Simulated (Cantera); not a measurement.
An adiabatic, constant-volume homogeneous reactor starts with C2H4 : O2 : N2 = 1 : 6.98 : 26.2 (molar parts), equivalence ratio 0.43, at 1300 K and 10.0 bar. Integrator tolerance rtol = 1e-08.

Detailed kinetics in Cantera: GRI-Mech 3.0 (53 species, 325 reactions). GRI-Mech 3.0 was tuned for natural gas; its chemistry of ethylene as a main component is partial and can be far from experiment.

What does this change do: initial temperature 1300 to 1673 K?


```csv
quantity,before,after
time of steepest temperature rise,0.106 ms,3.01 µs
temperature at 0.500 s,2501 K,2747 K
equilibrium temperature,2501 K,2747 K
x(C2H4) at 0.500 s,<1e-12 (gas-phase equilibrium <1e-12),<1e-12 (gas-phase equilibrium <1e-12)
x(O2) at 0.500 s,0.107 (gas-phase equilibrium 0.107),0.103 (gas-phase equilibrium 0.103)
x(NO) at 0.500 s,0.0162 (gas-phase equilibrium 0.0162),0.0234 (gas-phase equilibrium 0.0234)
x(C2H) at 0.500 s,<1e-12 (gas-phase equilibrium <1e-12),<1e-12 (gas-phase equilibrium <1e-12)
x(NO2) at 0.500 s,4.50e-5 (gas-phase equilibrium 4.50e-5),4.67e-5 (gas-phase equilibrium 4.67e-5)
x(H2) at 0.500 s,0.000234 (gas-phase equilibrium 0.000234),0.000720 (gas-phase equilibrium 0.000720)
x(OH) at 0.500 s,0.00439 (gas-phase equilibrium 0.00439),0.00881 (gas-phase equilibrium 0.00881)
```

What does this change do: initial temperature 1300 to 1675 K?


```tsv
quantity	before	after
time of steepest temperature rise	0.106 ms	2.98 µs
temperature at 0.500 s	2501 K	2748 K
equilibrium temperature	2501 K	2748 K
x(C2H4) at 0.500 s	<1e-12 (gas-phase equilibrium <1e-12)	<1e-12 (gas-phase equilibrium <1e-12)
x(O2) at 0.500 s	0.107 (gas-phase equilibrium 0.107)	0.103 (gas-phase equilibrium 0.103)
x(NO) at 0.500 s	0.0162 (gas-phase equilibrium 0.0162)	0.0234 (gas-phase equilibrium 0.0234)
x(C2H) at 0.500 s	<1e-12 (gas-phase equilibrium <1e-12)	<1e-12 (gas-phase equilibrium <1e-12)
x(NO2) at 0.500 s	4.50e-5 (gas-phase equilibrium 4.50e-5)	4.67e-5 (gas-phase equilibrium 4.67e-5)
x(H2) at 0.500 s	0.000234 (gas-phase equilibrium 0.000234)	0.000723 (gas-phase equilibrium 0.000723)
x(OH) at 0.500 s	0.00439 (gas-phase equilibrium 0.00439)	0.00884 (gas-phase equilibrium 0.00884)
```

What does this change do: constant pressure in place of constant volume?


| quantity | before | after |
|---|---|---|
| time of steepest temperature rise | 0.106 ms | 0.109 ms |
| temperature at 0.500 s | 2501 K | 2278 K |
| equilibrium temperature | 2501 K | 2278 K |
| x(C2H4) at 0.500 s | <1e-12 (gas-phase equilibrium <1e-12) | <1e-12 (gas-phase equilibrium <1e-12) |
| x(O2) at 0.500 s | 0.107 (gas-phase equilibrium 0.107) | 0.110 (gas-phase equilibrium 0.110) |
| x(NO) at 0.500 s | 0.0162 (gas-phase equilibrium 0.0162) | 0.0107 (gas-phase equilibrium 0.0107) |
| x(C2H) at 0.500 s | <1e-12 (gas-phase equilibrium <1e-12) | <1e-12 (gas-phase equilibrium <1e-12) |
| x(NO2) at 0.500 s | 4.50e-5 (gas-phase equilibrium 4.50e-5) | 2.82e-5 (gas-phase equilibrium 2.82e-5) |
| x(H2) at 0.500 s | 0.000234 (gas-phase equilibrium 0.000234) | 0.000100 (gas-phase equilibrium 0.000100) |
| x(OH) at 0.500 s | 0.00439 (gas-phase equilibrium 0.00439) | 0.00245 (gas-phase equilibrium 0.00245) |
